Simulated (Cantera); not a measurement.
## Gas-phase reforming

A perfectly stirred reactor is fed with CH4 : CO2 : N2 = 1 : 0.35 : 0.11 (molar parts), at 3.60 bar; it is held at 1450 K, and followed from long to short residence time.

Computed with Cantera and GRI-Mech 3.0 (53 species, 325 reactions). GRI-Mech 3.0 stops at C3 and has no aromatics, soot or wall deposition, so with more carbon than oxygen in the feed, carbon stays in small species such as C2H2 where larger ones or solid carbon would form.

```csv
τ (s),x CH4,x CO2,x CH3,x C2H4,x CH2CO
14,0.235,0.0318,4.26e-5,0.0347,8.65e-6
4.9,0.248,0.0466,4.45e-5,0.0373,1.15e-5
1.7,0.290,0.0780,4.73e-5,0.0347,1.11e-5
0.62,0.386,0.137,5.39e-5,0.0250,6.07e-6
0.22,0.511,0.196,6.59e-5,0.0139,1.78e-6
0.078,0.603,0.225,7.97e-5,0.00837,3.37e-7
0.028,0.653,0.236,8.84e-5,0.00518,4.13e-8
0.0098,0.674,0.239,8.61e-5,0.00208,3.11e-9
```
x: mole fraction; the columns are a selection and need not sum to one.
